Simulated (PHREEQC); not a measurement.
PHREEQC input (ion-association model, phreeqc.dat):

```
SOLUTION 1
  temp 20
  units mol/kgw
  pH 7 charge
  N(-3) 0.079
  C(4) 1 CO2(g) 0
END
```

Output (species under 1e-10 mol/kgw left out):

```
Initial solution 1.

-----------------------------Solution composition------------------------------

	Elements           Molality       Moles

	C(4)              1.172e-01   1.172e-01  Equilibrium with CO2(g)
	N(-3)             7.900e-02   7.900e-02

----------------------------Description of solution----------------------------

                                       pH  =   6.595      Charge balance
                                       pe  =   4.000
    Specific Conductance (µS/cm,  20°C)  = 7057
                        Density (g/cm³)  =   1.00144
                               Volume (L)  =   1.00648
                        Activity of water  =   0.997
                 Ionic strength (mol/kgw)  =   7.893e-02
                       Mass of water (kg)  =   1.000e+00
                 Total alkalinity (eq/kg)  =   7.900e-02
                       Total CO2 (mol/kg)  =   1.172e-01
                       Temperature (°C)  =  20.00
                  Electrical balance (eq)  =  -1.804e-16
 Percent error, 100*(Cat-|An|)/(Cat+|An|)  =  -0.00
                               Iterations  =   7
                                  Total H  = 1.114072e+02
                                  Total O  = 5.581943e+01

----------------------------Distribution of species----------------------------

                                               Log       Log       Log    mole V
   Species          Molality    Activity  Molality  Activity     Gamma  cm³/mol

   H+              3.040e-07   2.542e-07    -6.517    -6.595    -0.078      0.00
   OH-             3.438e-08   2.684e-08    -7.464    -7.571    -0.107     -4.02
   H2O             5.551e+01   9.967e-01     1.744    -0.001     0.000     18.05
C(4)          1.172e-01
   HCO3-           7.886e-02   6.338e-02    -1.103    -1.198    -0.095     24.69
   CO2             3.824e-02   3.894e-02    -1.418    -1.410     0.008     34.19
   CO3-2           2.517e-05   1.050e-05    -4.599    -4.979    -0.380     -4.78
   (CO2)2          2.306e-05   2.348e-05    -4.637    -4.629     0.008     68.37
N(-3)         7.900e-02
   NH4+            7.891e-02   6.048e-02    -1.103    -1.218    -0.116     17.98
   NH3             9.296e-05   9.466e-05    -4.032    -4.024     0.008     24.19

------------------------------Saturation indices-------------------------------

  Phase               SI** log IAP   log K(293 K,   1 atm)

  CO2(g)           -0.00     -1.41   -1.41  CO2	 Pressure   1.0 atm, phi 0.994
  H2(g)           -21.23    -24.32   -3.09  H2
  H2O(g)           -1.64     -0.00    1.63  H2O
  NH3(g)           -5.93     -4.02    1.90  NH3
  O2(g)           -42.53    -45.39   -2.85  O2

**For a gas, SI = log10(fugacity). Fugacity = pressure * phi / 1 atm.
  For ideal gases, phi = 1.
```

Precipitation was switched off in this run. Species that the database lacks are ignored. Carbamate, which ammonia and carbonate form, is missing from the database. Rows of some solids may be left out of the saturation table. The pe isn't typed and stays at its default of 4, so the indices of metals, sulfur and redox gases mean little.
